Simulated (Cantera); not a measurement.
Source: NASA polynomial tables (part measured, part estimated), evaluated in Cantera. Values are per mole of reaction as written; species without (g) are pure solids or liquids, kept so even where they would boil at 1 bar.

3 H2(g) + 2 NO(g) + 2 Hg(g) → 2 NH3(g) + 2 HgO

```tsv
T (K)	ΔH° (kJ)	ΔS° (J/K)	ΔG° (kJ)	log10 K
300	…	…	…	…
523	…	…	…	…
623	…	…	…	…
723	…	…	…	…
823	-578.2	-640.9	-50.8	3.22
923	-575.7	-638.1	13.2	-0.75
```

**Question.** Complete the blanks.

**Answer.** 
- 300, ΔH° (kJ): -578.8
- 300, ΔS° (J/K): -637.5
- 300, ΔG° (kJ): -387.5
- 300, log10 K: 67.47
- 523, ΔH° (kJ): -582.0
- 523, ΔS° (J/K): -646.2
- 523, ΔG° (kJ): -244.0
- 523, log10 K: 24.37
- 623, ΔH° (kJ): -581.5
- 623, ΔS° (J/K): -645.4
- 623, ΔG° (kJ): -179.4
- 623, log10 K: 15.04
- 723, ΔH° (kJ): -580.2
- 723, ΔS° (J/K): -643.5
- 723, ΔG° (kJ): -115.0
- 723, log10 K: 8.31
